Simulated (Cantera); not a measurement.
A perfectly stirred reactor is fed with C₂H₆ : O₂ : N₂ = 1 : 6.14 : 23.1 (molar parts), at 5.00 bar; it is adiabatic with a 750 K inlet, and is followed from long to short residence time, starting on the burning branch (τ in s: 0.32, 0.11, 0.035, 0.011, 0.0038, 0.0012, 0.00041, 0.00013, 4.4e-05, 1.5e-05).

Model: GRI-Mech 3.0 (53 species, 325 reactions), integrated in Cantera.

Q: What does this change do: inlet temperature 750 to 448 K?

A: 
```
quantity                                                                      before                                 after
------------------------------------------------  ----------------------------------  ------------------------------------
blow-out, bracketed by the residence times tried  burning at 44.0 µs, out at 15.0 µs  burning at 0.410 ms, out at 0.130 ms
x(C₂H₆) at τ = 0.320 s                                                       6.24e-8                               3.15e-7
x(O₂) at τ = 0.320 s                                                          0.0852                                0.0858
x(CH₄) at τ = 0.320 s                                                        3.73e-8                               9.98e-8
x(CH₃) at τ = 0.320 s                                                        8.35e-8                               1.22e-7
x(C₂H) at τ = 0.320 s                                                       2.40e-10                              2.36e-10
x(C₂H₆) at τ = 1.20 ms                                                       7.52e-6                               1.94e-5
x(O₂) at τ = 1.20 ms                                                          0.0861                                0.0870
x(CH₄) at τ = 1.20 ms                                                        1.02e-6                               1.81e-6
x(CH₃) at τ = 1.20 ms                                                        5.17e-6                               6.67e-6
x(C₂H) at τ = 1.20 ms                                                        2.15e-8                               9.11e-9
```
